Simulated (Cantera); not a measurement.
# Si + HBr + H₂ (silicon etching in halogen gases)

Charge: 1 mol Si, 2.2 mol HBr, 0.66 mol H₂, at 150 Pa.

Cantera equilibrium calculation (NASA polynomials, part measured and part estimated; ideal gas, pure solids and liquids). Candidate condensed phases: Br₂, Si; 19 gas species. The tables' values for SiBr₃, SiBr are old estimates; treat these amounts as uncertain. Kinetics and transport are ignored.

From 500 K to 1600 K the condensed part is Si(s). At 1700 K the condensed part is Si(l). The main Si-bearing gas is SiBr₄ at 500 K and SiBr₂ at 1700 K. The share of Si in condensed phases is highest at 1000 K (48.8 %) and lowest at 1500 K (25.3 %).

```json
[
 {"T (K)": "500", "x H₂": "0.761", "x SiBr₂": "2.35e-10", "x HBr": "4.72e-5", "x SiBr₄": "0.236", "x Br": "<1e-12", "x SiBr₃": "1.00e-8", "n Si(s)": "0.448", "n Si(l)": "0"},
 {"T (K)": "600", "x H₂": "0.760", "x SiBr₂": "1.12e-7", "x HBr": "0.000669", "x SiBr₄": "0.235", "x Br": "<1e-12", "x SiBr₃": "7.92e-7", "n Si(s)": "0.448", "n Si(l)": "0"},
 {"T (K)": "700", "x H₂": "0.757", "x SiBr₂": "8.92e-6", "x HBr": "0.00437", "x SiBr₄": "0.234", "x Br": "2.05e-10", "x SiBr₃": "1.77e-5", "n Si(s)": "0.450", "n Si(l)": "0"},
 {"T (K)": "800", "x H₂": "0.748", "x SiBr₂": "0.000232", "x HBr": "0.0176", "x SiBr₄": "0.229", "x Br": "2.12e-8", "x SiBr₃": "0.000177", "n Si(s)": "0.457", "n Si(l)": "0"},
 {"T (K)": "900", "x H₂": "0.724", "x SiBr₂": "0.00283", "x HBr": "0.0503", "x SiBr₄": "0.216", "x Br": "7.72e-7", "x SiBr₃": "0.00103", "n Si(s)": "0.473", "n Si(l)": "0"},
 {"T (K)": "1000", "x H₂": "0.676", "x SiBr₂": "0.0196", "x HBr": "0.111", "x SiBr₄": "0.185", "x Br": "1.34e-5", "x SiBr₃": "0.00384", "n Si(s)": "0.488", "n Si(l)": "0"},
 {"T (K)": "1100", "x H₂": "0.598", "x SiBr₂": "0.0809", "x HBr": "0.189", "x SiBr₄": "0.120", "x Br": "0.000128", "x SiBr₃": "0.00892", "n Si(s)": "0.459", "n Si(l)": "0"},
 {"T (K)": "1200", "x H₂": "0.523", "x SiBr₂": "0.183", "x HBr": "0.241", "x SiBr₄": "0.0407", "x Br": "0.000703", "x SiBr₃": "0.0104", "n Si(s)": "0.357", "n Si(l)": "0"},
 {"T (K)": "1300", "x H₂": "0.497", "x SiBr₂": "0.239", "x HBr": "0.248", "x SiBr₄": "0.00711", "x Br": "0.00242", "x SiBr₃": "0.00638", "n Si(s)": "0.285", "n Si(l)": "0"},
 {"T (K)": "1400", "x H₂": "0.495", "x SiBr₂": "0.254", "x HBr": "0.240", "x SiBr₄": "0.00116", "x Br": "0.00645", "x SiBr₃": "0.00329", "n Si(s)": "0.260", "n Si(l)": "0"},
 {"T (K)": "1500", "x H₂": "0.497", "x SiBr₂": "0.257", "x HBr": "0.229", "x SiBr₄": "0.000223", "x Br": "0.0148", "x SiBr₃": "0.00174", "n Si(s)": "0.253", "n Si(l)": "0"},
 {"T (K)": "1600", "x H₂": "0.497", "x SiBr₂": "0.253", "x HBr": "0.217", "x SiBr₄": "5.07e-5", "x Br": "0.0304", "x SiBr₃": "0.000967", "n Si(s)": "0.259", "n Si(l)": "0"},
 {"T (K)": "1700", "x H₂": "0.493", "x SiBr₂": "0.240", "x HBr": "0.204", "x SiBr₄": "1.30e-5", "x Br": "0.0570", "x SiBr₃": "0.000549", "n Si(s)": "0", "n Si(l)": "0.281"}
]
```
x: gas mole fraction; n: condensed amount in mol.
